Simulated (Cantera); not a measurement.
An adiabatic, constant-pressure homogeneous reactor starts with C2H4 : O2 : N2 = 1 : 3.33 : 12.5 (molar parts), at 1400 K and 5.00 bar. Integrator tolerance rtol = 1e-08.

Model: GRI-Mech 3.0 (53 species, 325 reactions), integrated in Cantera. GRI-Mech 3.0 was tuned for natural gas; its chemistry of ethylene as a main component is partial and can be far from experiment.

```
quantity                                                            before                                    after
---------------------------------  ---------------------------------------  ---------------------------------------
time of steepest temperature rise                                  19.1 µs                                  21.8 µs
temperature at 6.00 s                                               2855 K                                   2960 K
equilibrium temperature                                             2855 K                                   2960 K
x(C2H4) at 6.00 s                    <1e-12 (gas-phase equilibrium <1e-12)    <1e-12 (gas-phase equilibrium <1e-12)
x(O2) at 6.00 s                      0.0291 (gas-phase equilibrium 0.0291)    0.0251 (gas-phase equilibrium 0.0251)
x(NO2) at 6.00 s                   7.54e-6 (gas-phase equilibrium 7.54e-6)  1.57e-5 (gas-phase equilibrium 1.57e-5)
x(H2O) at 6.00 s                     0.0985 (gas-phase equilibrium 0.0985)      0.104 (gas-phase equilibrium 0.104)
x(HCO) at 6.00 s                   6.39e-8 (gas-phase equilibrium 6.39e-8)  1.23e-7 (gas-phase equilibrium 1.23e-7)
x(C2H2) at 6.00 s                    <1e-12 (gas-phase equilibrium <1e-12)    <1e-12 (gas-phase equilibrium <1e-12)
```

Task: What was changed between the two runs?
A. pressure from 5.00 bar to 13.0 bar
B. constant volume in place of constant pressure
C. pressure from 5.00 bar to 26.0 bar
D. initial temperature 1400 to 1700 K

Result: C, pressure from 5.00 bar to 26.0 bar
